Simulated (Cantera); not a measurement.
## Thermodynamics of fluorocarbon and chlorocarbon gases, feed CCl₄ + H₂

Charge: 1 mol CCl₄, 0.26 mol H₂, held at 0.100 bar.

Method: chemical equilibrium by Gibbs-energy minimisation in Cantera with the NASA 1993 tables (ideal gas, pure condensed phases). Candidate condensed phases: C, C₆H₆, C₇H₈, C₈H₁₈; 91 gas species. Equilibrium is a limit: real reactors are often held back by kinetics, nucleation or transport.

From 1375 K to 2575 K the condensed part is C(graphite). The main C-bearing gas is CCl₄ at 1375 K and C₂Cl₂ at 2575 K.

```tsv
T (K)	x Cl	x Cl₂	x HCl	x H	x H₂	x C₂Cl₂	n C(graphite)
1375	0.0625	0.715	0.223	3.47e-10	1.03e-9	1.39e-6	1.000
1475	0.126	0.658	0.216	2.33e-9	3.22e-9	4.54e-6	1.000
1575	0.226	0.570	0.204	1.24e-8	8.92e-9	1.19e-5	1.000
1675	0.358	0.453	0.189	5.56e-8	2.29e-8	2.49e-5	1.000
1775	0.504	0.323	0.172	2.20e-7	5.75e-8	4.20e-5	1.000
1875	0.637	0.206	0.157	8.01e-7	1.49e-7	5.77e-5	1.000
1975	0.734	0.120	0.146	2.77e-6	4.11e-7	6.70e-5	0.999
2075	0.795	0.0667	0.139	9.14e-6	1.18e-6	6.92e-5	0.999
2175	0.828	0.0368	0.135	2.83e-5	3.36e-6	6.71e-5	0.999
2275	0.847	0.0207	0.133	8.15e-5	9.21e-6	6.29e-5	0.999
2375	0.856	0.0120	0.131	0.000218	2.39e-5	5.83e-5	0.999
2475	0.862	0.00718	0.130	0.000542	5.79e-5	5.37e-5	0.999
2575	0.865	0.00446	0.129	0.00125	0.000131	4.96e-5	0.999
```
x: gas mole fraction; n: condensed amount in mol.
